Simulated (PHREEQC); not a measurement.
PHREEQC input (ion-association model, wateq4f.dat):

```
SOLUTION 1
  temp 20
  units mmol/kgw
  pH 7 charge
  S(6) 21
  Ni 12
  Na 4.8
END
```

Output (species under 1e-10 mol/kgw left out):

```
Initial solution 1.

-----------------------------Solution composition------------------------------

	Elements           Molality       Moles

	Na                4.800e-03   4.800e-03
	Ni                1.200e-02   1.200e-02
	S(6)              2.100e-02   2.100e-02

----------------------------Description of solution----------------------------

                                       pH  =   2.130      Charge balance
                                       pe  =   4.000
                        Activity of water  =   0.999
                 Ionic strength (mol/kgw)  =   4.995e-02
                       Mass of water (kg)  =   1.000e+00
                 Total alkalinity (eq/kg)  =  -1.320e-02
                       Temperature (°C)  =  20.00
                  Electrical balance (eq)  =   1.318e-16
 Percent error, 100*(Cat-|An|)/(Cat+|An|)  =   0.00
                               Iterations  =  10
                                  Total H  = 1.110256e+02
                                  Total O  = 5.559022e+01

----------------------------Distribution of species----------------------------

                                               Log       Log       Log    mole V
   Species          Molality    Activity  Molality  Activity     Gamma  cm³/mol

   H+              8.665e-03   7.407e-03    -2.062    -2.130    -0.068      0.00
   H2O             5.551e+01   9.993e-01     1.744    -0.000     0.000     18.05
Na            4.800e-03
   Na+             4.670e-03   3.852e-03    -2.331    -2.414    -0.084     (0)
   NaSO4-          1.298e-04   1.077e-04    -3.887    -3.968    -0.081     (0)
Ni            1.200e-02
   Ni+2            8.069e-03   3.695e-03    -2.093    -2.432    -0.339     (0)
   NiSO4           3.928e-03   3.973e-03    -2.406    -2.401     0.005     (0)
   Ni(SO4)2-2      2.805e-06   1.284e-06    -5.552    -5.891    -0.339     (0)
S(6)          2.100e-02
   SO4-2           1.240e-02   5.762e-03    -1.907    -2.239    -0.333     (0)
   HSO4-           4.535e-03   3.729e-03    -2.343    -2.428    -0.085     (0)
   NiSO4           3.928e-03   3.973e-03    -2.406    -2.401     0.005     (0)
   NaSO4-          1.298e-04   1.077e-04    -3.887    -3.968    -0.081     (0)
   Ni(SO4)2-2      2.805e-06   1.284e-06    -5.552    -5.891    -0.339     (0)

------------------------------Saturation indices-------------------------------

  Phase               SI** log IAP   log K(293 K,   1 atm)

  Bunsenite       -10.92      1.83   12.75  NiO
  H2(g)           -12.26    -15.39   -3.13  H2
  H2O(g)           -1.64     -0.00    1.64  H2O
  Mirabilite       -5.72     -7.07   -1.35  Na2SO4:10H2O
  Morenosite       -2.28     -4.67   -2.40  NiSO4:7H2O
  Ni(OH)2          -8.59      1.83   10.42  Ni(OH)2
  Ni4(OH)6SO4     -31.19      0.81   32.00  Ni4(OH)6SO4
  O2(g)           -60.39    -63.24   -2.85  O2
  Retgersite       -2.62     -4.67   -2.05  NiSO4:6H2O
  Thenardite       -6.90     -7.07   -0.17  Na2SO4

**For a gas, SI = log10(fugacity). Fugacity = pressure * phi / 1 atm.
  For ideal gases, phi = 1.
```

No solid was allowed to form. Rows of some solids may be left out of the saturation table. The pe isn't typed and stays at its default of 4, so the indices of metals, sulfur and redox gases mean little.
